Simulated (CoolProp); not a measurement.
A single-stage vapour-compression cycle with the fluid: evaporating at 292.15 K (dew point), condensing at 332.15 K (bubble point), superheat 8 K, subcooling 5 K, compressor efficiency 0.6, no pressure losses. The same conditions are run with several fluids, on thermodynamics alone (safety and materials aside).

Computed with CoolProp (reference Helmholtz-energy equation of state of each fluid (R1234yf: Lemmon 2022; R507A: Lemmon 2003; R404A: Lemmon 2003; R114: Platzer 1990; R1132(E): Akasaka 2024; R113: Marx 1992)). The equations of Platzer and Polt are older, rougher fits. Blends and air are pseudo-pure fits.

```
fluid     cooling COP  pressure ratio  discharge temperature (K)  refrigerating effect (kJ/kg)  volumetric capacity (kJ/m³)
--------  -----------  --------------  -------------------------  ----------------------------  ---------------------------
R1234yf          3.41            2.79                      346.9                           108                         3270
R507A            3.02            2.65                      353.3                          95.6                         5180
R404A            3.04            2.68                      354.0                          99.3                         5100
R114             3.73            3.21                      343.6                           101                         1280
R1132(E)         3.19            2.59                      368.2                           164                         7300
R113             3.92            4.14                      349.8                           126                          338
```
